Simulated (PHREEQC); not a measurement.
Predominance of Ag at 25 °C: total Ag 4e-05 mol/kgw, S(6) 0.052, in an inert sodium salt; pH is set by adding NaOH or an inert acid, and the ionic strength runs from 0.19 to 0.33 mol/kgw over the map. No CO2 enters from the air. The second axis is pe, inside the stability field of water, with full redox equilibrium; S(-2) is shut off. Only these solids could form: Ag2O, Ag2SO4, AgMetal.  Each point names the form that holds most of the Ag.

Equilibrium calculation in PHREEQC: ion-association model, wateq4f.dat.

Problem. Which form predominates at each of these points? (1) pH 2, pe 15.5 (Eh 0.92 V); (2) pH 3, pe 6.5 (Eh 0.38 V); (3) pH 7, pe -4 (Eh -0.24 V); (4) pH 3, pe 12.5 (Eh 0.74 V).

Solution. (1) Ag+; (2) AgMetal (solid); (3) AgMetal (solid); (4) Ag+.

Phases and species missing from the database can't appear, and slow reactions may keep a real system off this map.
